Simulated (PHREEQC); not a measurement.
Model water analysis in mg/L, 25 °C, pH 4.16, pe 10:

```csv
constituent,mg/L
Na,211
K,34.5
Ca,507
Mg,232
Cl,534
S(6) as SO4,1850
Fe(3),2.94
Li,1.32
Ba,7.08
Sr,1.02
```

Valence states are taken as typed.

Equilibrium calculation in PHREEQC: ion-association model, phreeqc.dat.

Task: The ionic strength comes out as 0.0679 mol/kgw. What activity coefficients do H+, Sr+2, LiSO4-, Ba+2, HSO4- get?

Result: H+ 0.84, Sr+2 0.44, LiSO4- 0.81, Ba+2 0.41, HSO4- 0.80.

This is a speciation only: nothing precipitates in the calculation. The solution is supersaturated, for example in Barite, Jarosite-K, so a real one may precipitate; this is no full list.
